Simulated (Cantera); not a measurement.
**Equilibrium for silicon carbide growth: Si(CH3)4 + C2H2 + H2**

Feed: 1 mol Si(CH3)4, 0.46 mol C2H2, a varied amount of H2, held at 0.133 bar.

Method: chemical equilibrium by Gibbs-energy minimisation in Cantera with the NASA 1993 tables (ideal gas, pure condensed phases). Candidate condensed phases: C, C6H6, C7H8, C8H18, Si, SiC; 87 gas species. Kinetics and transport are ignored.

### Question
Map the stable condensed phases over T = 1427, 1502, 1577, 1652, 1727, 1802, 1877, 1952, 2027, 2102, 2177 °C and n(H2) in mol = 94, 120, 150, 190, 240, 310, 390, 490.

### Answer
```
T in °C \ n(H2) in mol
          94 120 150 190 240 310 390 490
   2177    A   B   B   B   B   C   C   C
   2102    A   A   A   A   A   B   C   C
   2027    A   A   A   A   A   A   A   A
   1952    A   A   A   A   A   A   A   A
   1877    A   A   A   A   A   A   A   A
   1802    A   A   A   A   A   A   A   A
   1727    A   A   A   A   A   A   A   A
   1652    A   A   A   A   A   A   A   A
   1577    A   A   A   A   A   A   A   A
   1502    A   A   A   A   A   A   A   A
   1427    A   A   A   A   A   A   A   A
```
A: C + SiC; B: C; C: gas only.
